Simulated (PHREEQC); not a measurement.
Solution (55 °C): 0.15 mol NaOH, 0.0027 mol K2SiO3 and 0.093 mol K2CO3 per kg of water. Closed to the air; pH follows from the charge balance.

The numbers come from PHREEQC with the ion-association model, phreeqc.dat.

Task: Give the saturation index SI = log(IAP/K) of Quartz (SiO2), Chalcedony (SiO2), before anything precipitates. Which could form?

Result: Quartz -2.20; Chalcedony -2.54. All of them are undersaturated. (pH 12.13.)

Away from 25 °C the constants follow the database's enthalpies or fits; those with neither stay at their 25 °C values.
